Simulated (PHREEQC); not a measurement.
0.16 mol of Pyrite (FeS2) reacts with 1 kg of water holding 0.0001 mol/kgw NaHCO3 and 0.00013 mol/kgw MgCl2 at 25 °C by the database's rate law, with log area 1.1 (m² per mol), exponents 0.67, 0.5 (O2) and -0.11 (H+). O2 is buffered at 0.21 atm. CO2 from the air is kept out. Nothing may precipitate in this run.

Base run: PHREEQC, ion-association model, phreeqc.dat. Each further column changes one thing. The table gives pH.

| time (s) | base | surface area ten times larger |
|---|---|---|
| 3000 | 7.08 | [?] |
| 7540 | 6.66 | 4.15 |
| 18900 | 6.04 | 3.68 |
| 47500 | 4.53 | 3.35 |
| 119000 | 3.89 | 3.08 |
| 189000 | 3.68 | [?] |
| 475000 | 3.35 | [?] |
| 1190000 | 3.08 | [?] |
| 3000000 | 2.83 | [?] |

Problem. Some entries are withheld; supply them.

Solution. 
- 3000, surface area ten times larger: 5.34
- 189000, surface area ten times larger: 2.95
- 475000, surface area ten times larger: 2.70
- 1190000, surface area ten times larger: 2.43
- 3000000, surface area ten times larger: 2.15

In at least one series the solution becomes supersaturated in solids that the run did not let form, among them Goethite.
